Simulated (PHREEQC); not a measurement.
Part of a PHREEQC output (ion-association model, wateq4f.dat) (species under 1e-09 mol/kgw left out):

```
Initial solution 1.

-----------------------------Solution composition------------------------------

	Elements           Molality       Moles

	Cl                2.000e-04   2.000e-04
	Cu(2)             2.200e-02   2.200e-02
	Na                2.000e-04   2.000e-04
	S(6)              2.200e-02   2.200e-02

----------------------------Description of solution----------------------------

                                       pH  =   4.761      Charge balance
                                       pe  =   4.000
                        Activity of water  =   0.999
                 Ionic strength (mol/kgw)  =   5.564e-02
                       Mass of water (kg)  =   1.000e+00
                 Total alkalinity (eq/kg)  =   2.088e-13
                       Temperature (°C)  =  25.00
                  Electrical balance (eq)  =   2.984e-13
 Percent error, 100*(Cat-|An|)/(Cat+|An|)  =   0.00
                               Iterations  =   8
                                  Total H  = 1.110125e+02
                                  Total O  = 5.559425e+01

----------------------------Distribution of species----------------------------

                                               Log       Log       Log    mole V
   Species          Molality    Activity  Molality  Activity     Gamma  cm³/mol

   H+              2.043e-05   1.735e-05    -4.690    -4.761    -0.071      0.00
   H2O             5.551e+01   9.994e-01     1.744    -0.000     0.000     18.07
Cl            2.000e-04
   Cl-             1.966e-04   1.584e-04    -3.706    -3.800    -0.094     (0)
   CuCl+           3.422e-06   2.769e-06    -5.466    -5.558    -0.092     (0)
Cu(2)         2.200e-02
   Cu+2            1.384e-02   6.496e-03    -1.859    -2.187    -0.329     (0)
   CuSO4           8.123e-03   8.228e-03    -2.090    -2.085     0.006     (0)
   Cu2(OH)2+2      1.388e-05   6.126e-06    -4.858    -5.213    -0.355     (0)
   CuOH+           4.623e-06   3.742e-06    -5.335    -5.427    -0.092     (0)
   CuCl+           3.422e-06   2.769e-06    -5.466    -5.558    -0.092     (0)
   Cu(OH)2         4.445e-07   4.502e-07    -6.352    -6.347     0.006     (0)
Na            2.000e-04
   Na+             1.940e-04   1.585e-04    -3.712    -3.800    -0.088     (0)
   NaSO4-          5.992e-06   4.929e-06    -5.222    -5.307    -0.085     (0)
S(6)          2.200e-02
   SO4-2           1.386e-02   6.203e-03    -1.858    -2.207    -0.349     (0)
   CuSO4           8.123e-03   8.228e-03    -2.090    -2.085     0.006     (0)
   HSO4-           1.285e-05   1.046e-05    -4.891    -4.980    -0.089     (0)
   NaSO4-          5.992e-06   4.929e-06    -5.222    -5.307    -0.085     (0)

------------------------------Saturation indices-------------------------------

  Phase               SI** log IAP   log K(298 K,   1 atm)

  Antlerite         1.98     10.27    8.29  Cu3(OH)4SO4
  Atacamite        -1.23      6.11    7.34  Cu2(OH)3Cl
  Brochantite       2.27     17.61   15.34  Cu4(OH)6SO4
  Chalcanthite     -1.76     -4.40   -2.64  CuSO4:5H2O
  Cu(OH)2          -1.31      7.33    8.64  Cu(OH)2
  CuOCuSO4         -8.59      2.94   11.53  CuO:CuSO4
  CuSO4            -7.40     -4.39    3.01  CuSO4
  H2(g)           -17.52    -20.67   -3.15  H2
  H2O(g)           -1.51     -0.00    1.51  H2O
  Halite           -9.18     -7.60    1.58  NaCl
  Langite           0.82     17.61   16.79  Cu4(OH)6SO4:H2O
  Melanothallite  -13.52     -9.79    3.73  CuCl2
  Mirabilite       -8.70     -9.81   -1.11  Na2SO4:10H2O
  O2(g)           -48.15    -51.04   -2.89  O2
  Tenorite         -0.29      7.33    7.62  CuO
  Thenardite       -9.63     -9.81   -0.18  Na2SO4

**For a gas, SI = log10(fugacity). Fugacity = pressure * phi / 1 atm.
  For ideal gases, phi = 1.
```

Task: What share of the S does its main species hold, and what mean charge does dissolved S carry?

Result: SO4-2 holds 63 % of the S; over all its species the charge per S is -1.26.

No solid was allowed to form. The solution is supersaturated, for example in Antlerite, Brochantite, so a real one may precipitate; this is no full list. Rows of some solids may be left out of the saturation table. The pe isn't typed and stays at its default of 4, so the indices of metals, sulfur and redox gases mean little.
